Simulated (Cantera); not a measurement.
Source: NASA polynomial tables (part measured, part estimated), evaluated in Cantera. Values are per mole of reaction as written; species without (g) are pure solids or liquids, kept so even where they would boil at 1 bar.

Between 300 and 675 K, where is each reaction favourable under standard conditions?
- 3 BaF2 + 2 NO(g) + O(g) ⇌ 2 NF3(g) + 3 BaO
- 3 BaF2 + 2 NO(g) ⇌ 3 Ba + 2 O(g) + 2 NF3(g)
- 6 BaO + 4 NF3(g) + N2(g) ⇌ 6 NO(g) + 6 BaF2


- 3 BaF2 + 2 NO(g) + O(g) ⇌ 2 NF3(g) + 3 BaO: ΔG° is 1326 kJ at 300 K and 1383 kJ at 675 K; it stays positive (K < 1). ΔH° is 1275 kJ and ΔS° -160 J/K at 675 K.
- 3 BaF2 + 2 NO(g) ⇌ 3 Ba + 2 O(g) + 2 NF3(g): ΔG° is 3582 kJ at 300 K and 3467 kJ at 675 K; it stays positive (K < 1). ΔH° is 3668 kJ and ΔS° 297 J/K at 675 K.
- 6 BaO + 4 NF3(g) + N2(g) ⇌ 6 NO(g) + 6 BaF2: ΔG° is -2941 kJ at 300 K and -3017 kJ at 675 K; it stays negative (K > 1). ΔH° is -2869 kJ and ΔS° 219 J/K at 675 K.
